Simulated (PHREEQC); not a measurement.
PHREEQC input (ion-association model, wateq4f.dat):

```
SOLUTION 1
  temp 10
  units mol/kgw
  pH 7 charge
  As(3) 0.0065
  N(-3) 0.017
  Cl 0.021
  Na 0.021
END
```

Output:

```
Initial solution 1.

-----------------------------Solution composition------------------------------

	Elements           Molality       Moles

	As(3)             6.500e-03   6.500e-03
	Cl                2.100e-02   2.100e-02
	N(-3)             1.700e-02   1.700e-02
	Na                2.100e-02   2.100e-02

----------------------------Description of solution----------------------------

                                       pH  =  10.105      Charge balance
                                       pe  =   4.000
                        Activity of water  =   0.999
                 Ionic strength (mol/kgw)  =   2.660e-02
                       Mass of water (kg)  =   1.000e+00
                 Total alkalinity (eq/kg)  =   1.700e-02
                       Temperature (°C)  =  10.00
                  Electrical balance (eq)  =   3.272e-11
 Percent error, 100*(Cat-|An|)/(Cat+|An|)  =   0.00
                               Iterations  =   6
                                  Total H  = 1.110830e+02
                                  Total O  = 5.552576e+01

----------------------------Distribution of species----------------------------

                                               Log       Log       Log    mole V
   Species          Molality    Activity  Molality  Activity     Gamma  cm³/mol

   OH-             4.354e-05   3.719e-05    -4.361    -4.430    -0.068     (0)
   H+              8.916e-11   7.857e-11   -10.050   -10.105    -0.055      0.00
   H2O             5.551e+01   9.989e-01     1.744    -0.000     0.000     18.02
As(3)         6.500e-03
   H2AsO3-         5.552e-03   4.771e-03    -2.256    -2.321    -0.066     (0)
   H3AsO3          9.479e-04   9.538e-04    -3.023    -3.021     0.003     (0)
   HAsO3-2         1.124e-07   6.132e-08    -6.949    -7.212    -0.263     (0)
   AsO3-3          3.547e-13   9.065e-14   -12.450   -13.043    -0.593     (0)
   H4AsO3+         4.320e-14   3.713e-14   -13.364   -13.430    -0.066     (0)
Cl            2.100e-02
   Cl-             2.100e-02   1.795e-02    -1.678    -1.746    -0.068     (0)
H(0)          1.017e-31
   H2              5.083e-32   5.114e-32   -31.294   -31.291     0.003     (0)
N(-3)         1.700e-02
   NH3             1.140e-02   1.140e-02    -1.943    -1.943     0.000     (0)
   NH4+            5.596e-03   4.809e-03    -2.252    -2.318    -0.066     (0)
Na            2.100e-02
   Na+             2.100e-02   1.808e-02    -1.678    -1.743    -0.065     (0)
O(0)          2.526e-35
   O2              1.263e-35   1.271e-35   -34.899   -34.896     0.003     (0)

------------------------------Saturation indices-------------------------------

  Phase               SI** log IAP   log K(283 K,   1 atm)

  Arsenolite       -4.38     -6.04   -1.66  As2O3
  As_native       -31.73    -45.33  -13.60  As
  Claudetite       -4.44     -6.04   -1.60  As2O3
  H2(g)           -28.21    -31.29   -3.08  H2
  H2O(g)           -1.92     -0.00    1.92  H2O
  Halite           -5.03     -3.49    1.55  NaCl
  NH3(g)           -4.03     -1.94    2.09  NH3
  O2(g)           -32.13    -34.90   -2.77  O2

**For a gas, SI = log10(fugacity). Fugacity = pressure * phi / 1 atm.
  For ideal gases, phi = 1.
```

This is a speciation only: nothing precipitates in the calculation. Species that the database lacks are ignored. At this temperature some constants are extrapolated from 25 °C, and those without enthalpy data are left unchanged. Rows of some solids may be left out of the saturation table. The pe isn't typed and stays at its default of 4, so the indices of metals, sulfur and redox gases mean little. Solids whose constants lack an enthalpy keep their 25 °C log K in the table.
